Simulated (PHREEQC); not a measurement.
Model water analysis in mg/kgw, 25 °C, pH 2.42, pe 8.3:

```json
[
 {"constituent": "Na", "mg/kgw": "1810"},
 {"constituent": "K", "mg/kgw": "893"},
 {"constituent": "Ca", "mg/kgw": "48.2"},
 {"constituent": "Mg", "mg/kgw": "39.8"},
 {"constituent": "Cl", "mg/kgw": "272"},
 {"constituent": "S(6) as SO4", "mg/kgw": "5020"},
 {"constituent": "Mn(2)", "mg/kgw": "85.6"},
 {"constituent": "Ba", "mg/kgw": "5.5"}
]
```

Valence states are taken as typed.

Model: ion-association model, phreeqc.dat, run in PHREEQC.

Precipitation was switched off in this run.

Problem. Order these S species by the share of S that they hold, largest first: SO4-2, KSO4-, NaSO4-, HSO4-, MgSO4.

Solution. SO4-2 (72 %), HSO4- (12 %), NaSO4- (8.9 %), KSO4- (3.4 %), MgSO4 (1.6 %)

The pH is 2.42 and the ionic strength 0.140 mol/kgw. The solution is supersaturated, for example in Barite, so a real one may precipitate; this is no full list.
